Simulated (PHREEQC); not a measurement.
Dissolve 1.2 mmol/kgw K2SO4, 0.4 mmol/kgw BaBr2, 0.21 mmol/kgw MgBr2 and 0.048 mmol/kgw H2SO4 at 25 °C. Closed to the air; pH follows from the charge balance.

Equilibrium calculation in PHREEQC: Pitzer model, pitzer.dat.

```
Item                           Result
--------------------  ---------------
pH                               4.09
ionic strength        0.00556 mol/kgw
specific conductance        528 µS/cm
osmotic coefficient             0.946
total alkalinity       -0.0960 meq/kg
```

```csv
species,molality,activity,log γ
K+,0.00240,0.00221,-0.036
SO4-2,0.00124,0.000892,-0.143
Br-,0.00122,0.00113,-0.035
Ba+2,0.000400,0.000286,-0.146
Mg+2,0.000210,0.000145,-0.162
H+,8.85e-5,8.13e-5,-0.037
```

This is a speciation only: nothing precipitates in the calculation. Examples of supersaturated solids here: Barite. Others may be too.
